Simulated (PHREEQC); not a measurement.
PHREEQC input (Pitzer model, pitzer.dat):

```
SOLUTION 1
  temp 20
  units mol/kgw
  pH 7 charge
  Cl 3.2
  Ca 0.85
  Li 1.5
END
```

Output:

```
Initial solution 1.

-----------------------------Solution composition------------------------------

	Elements           Molality       Moles

	Ca                8.500e-01   8.500e-01
	Cl                3.200e+00   3.200e+00
	Li                1.500e+00   1.500e+00

----------------------------Description of solution----------------------------

                                       pH  =   6.309      Charge balance
                                       pe  =   4.000
    Specific Conductance (µS/cm,  20°C)  = 123967
                        Density (g/cm³)  =   1.10104
                               Volume (L)  =   1.05166
                        Activity of water  =   0.880
                 Ionic strength (mol/kgw)  =   4.050e+00
                       Mass of water (kg)  =   1.000e+00
                 Total alkalinity (eq/kg)  =  -4.271e-16
                       Temperature (°C)  =  20.00
                  Electrical balance (eq)  =   1.987e-16
 Percent error, 100*(Cat-|An|)/(Cat+|An|)  =   0.00
                               Iterations  =   8
                         Gamma iterations  =   5
                      Osmotic coefficient  =   1.27895
                         Density of water  =   0.99820
                                  Total H  = 1.110124e+02
                                  Total O  = 5.550622e+01

----------------------------Distribution of species----------------------------

                                                    MacInnes  MacInnes
                                MacInnes       Log       Log       Log    mole V
   Species          Molality    Activity  Molality  Activity     Gamma  cm³/mol

   H+              1.714e-07   4.912e-07    -6.766    -6.309     0.457      0.00
   OH-             1.714e-07   1.226e-08    -6.766    -7.911    -1.145      1.87
   H2O             5.551e+01   8.800e-01     1.744    -0.056     0.000     18.05
Ca            8.500e-01
   Ca+2            8.500e-01   8.822e-01    -0.071    -0.054     0.016    -15.31
Cl            3.200e+00
   Cl-             3.200e+00   1.829e+00     0.505     0.262    -0.243     19.60
Li            1.500e+00
   Li+             1.500e+00   3.320e+00     0.176     0.521     0.345      0.10

------------------------------Saturation indices-------------------------------

  Phase               SI** log IAP   log K(293 K,   1 atm)

  H2O(g)           -1.69     -0.06    1.63  H2O
  Portlandite     -10.69    -15.88   -5.19  Ca(OH)2

**For a gas, SI = log10(fugacity). Fugacity = pressure * phi / 1 atm.
  For ideal gases, phi = 1.
```

This is a speciation only: nothing precipitates in the calculation. Species that the database lacks are ignored. Rows of some solids may be left out of the saturation table. The pe isn't typed and stays at its default of 4, so the indices of metals, sulfur and redox gases mean little.
